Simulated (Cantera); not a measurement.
Stirred combustor or abatement burner

A perfectly stirred reactor is fed with 5.49 % C₂H₆, 19.8 % O₂, 74.7 % N₂, equivalence ratio 0.97, at 9.87 atm; it is adiabatic with a 523 K inlet, and is followed from long to short residence time, starting on the burning branch (τ in s: 0.065, 0.025, 0.0095, 0.0036, 0.0014, 0.00052, 0.0002, 7.5e-05, 2.8e-05).

Computed with Cantera and GRI-Mech 3.0 (53 species, 325 reactions).

| τ (s) | T (K) | x C₂H₆ | x O₂ | x CO₂ | x CH₂ | x HCO | x H | x N₂O |
|---|---|---|---|---|---|---|---|---|
| 0.065 | 2407 | 3.73e-8 | 0.00832 | 0.0984 | 2.41e-8 | 6.73e-9 | 0.000245 | 6.33e-7 |
| 0.025 | 2407 | 9.61e-8 | 0.00866 | 0.0983 | 6.15e-8 | 1.27e-8 | 0.000255 | 6.55e-7 |
| 0.0095 | 2404 | 2.50e-7 | 0.00923 | 0.0978 | 1.56e-7 | 2.85e-8 | 0.000279 | 6.87e-7 |
| 0.0036 | 2395 | 6.49e-7 | 0.0101 | 0.0968 | 3.78e-7 | 6.95e-8 | 0.000337 | 7.29e-7 |
| 0.0014 | 2377 | 1.63e-6 | 0.0114 | 0.0948 | 8.42e-7 | 1.70e-7 | 0.000462 | 7.86e-7 |
| 0.00052 | 2345 | 4.23e-6 | 0.0133 | 0.0914 | 1.80e-6 | 4.36e-7 | 0.000725 | 8.46e-7 |
| 0.00020 | 2298 | 1.03e-5 | 0.0160 | 0.0867 | 3.56e-6 | 1.10e-6 | 0.00118 | 8.71e-7 |
| 7.5e-5 | 2235 | 2.58e-5 | 0.0197 | 0.0804 | 7.00e-6 | 2.93e-6 | 0.00190 | 8.47e-7 |
| 2.8e-5 | 2151 | 6.92e-5 | 0.0252 | 0.0715 | 1.41e-5 | 8.04e-6 | 0.00275 | 7.71e-7 |
x: mole fraction; the columns are a selection and need not sum to one.
